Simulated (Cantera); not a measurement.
Input: 1 mol Al, 2.1 mol O₂, 310 mol H₂.

Cantera equilibrium calculation (NASA polynomials, part measured and part estimated; ideal gas, pure solids and liquids). Candidate condensed phases: Al, Al₂O₃, H₂O; 19 gas species. Equilibrium is a limit: real reactors are often held back by kinetics, nucleation or transport.

Stable condensed phases, one row left out:

```
T in °C \ P in Pa
             10     37    140    520   1900   7200  27000 100000
   1950       A      A      B      B      B      B      B      B
   1850       A      B      B      B      B      B      B      B
   1650       B      B      B      B      B      B      B      B
   1550       B      B      B      B      B      B      B      B
   1450       B      B      B      B      B      B      B      B
   1350       B      B      B      B      B      B      B      B
   1250       B      B      B      B      B      B      B      B
   1150       B      B      B      B      B      B      B      B
   1050       B      B      B      B      B      B      B      B
    950       B      B      B      B      B      B      B      B
```

A: gas only; B: Al₂O₃.

Task: Give the row for 1750 °C.

Result: 10: Al₂O₃; 37: Al₂O₃; 140: Al₂O₃; 520: Al₂O₃; 1900: Al₂O₃; 7200: Al₂O₃; 27000: Al₂O₃; 100000: Al₂O₃.
